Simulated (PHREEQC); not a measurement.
Na2HPO4 is added in steps, without added water, to 1 kg of water holding 0.0091 mol CuSO4, 0.074 mol HNO3 and 0.028 mol FeCl3, at 25 °C. Oxygen alone is held at its pressure in air (log pO2 = -0.68). CO2 from the air is kept out. The run lets Fe(OH)3(a), Strengite, Tenorite, Brochantite, Antlerite, Atacamite, Cu2(OH)3NO3, Cu3(PO4)2:3H2O, Jarosite-Na, Halite, Mirabilite, Chalcanthite precipitate or redissolve, and no other solid.

Base run: PHREEQC, ion-association model, wateq4f.dat. Each further column changes one thing. The table gives pH.

```
Na2HPO4 added (mol)  base  FeCl3 replaced by HCl at the same molality  CuSO4 from 0.0091 to 0.01 mol/kgw  diluted 10-fold with water  no solid may form
-------------------  ----  ------------------------------------------  ---------------------------------  --------------------------  -----------------
0                    1.25                                        1.11                               1.25                        2.15               1.25
0.0042               1.23                                        1.15                               1.23                        2.15               1.27
0.0084               1.21                                        1.19                               1.21                        2.57               1.30
0.0126               1.19                                        1.23                               1.19                        3.77               1.33
0.0168               1.17                                        1.28                               1.17                        6.35               1.37
0.021                1.15                                        1.33                               1.15                        6.74               1.41
0.0252               1.13                                        1.38                               1.14                        6.92               1.46
0.0294               1.14                                        1.44                               1.14                        7.05               1.52
0.0336               1.17                                        1.51                               1.17                        7.13               1.60
0.0378               1.21                                        1.58                               1.21                        7.20               1.69
0.042                1.25                                        1.66                               1.26                        7.26               1.80
```

H3PO4, which wateq4f.dat lacks, is added to it with the constant of phreeqc.dat. The database has no phosphate complexes of Cu. The database's constant for dissolved Cu(OH)2 is higher than later reviews accept. In at least one series the solution becomes supersaturated in solids that the run did not let form, among them Strengite. Solids allowed in the column 'FeCl3 replaced by HCl at the same molality': Tenorite, Brochantite, Antlerite, Atacamite, Cu2(OH)3NO3, Cu3(PO4)2:3H2O, Halite, Mirabilite, Chalcanthite.
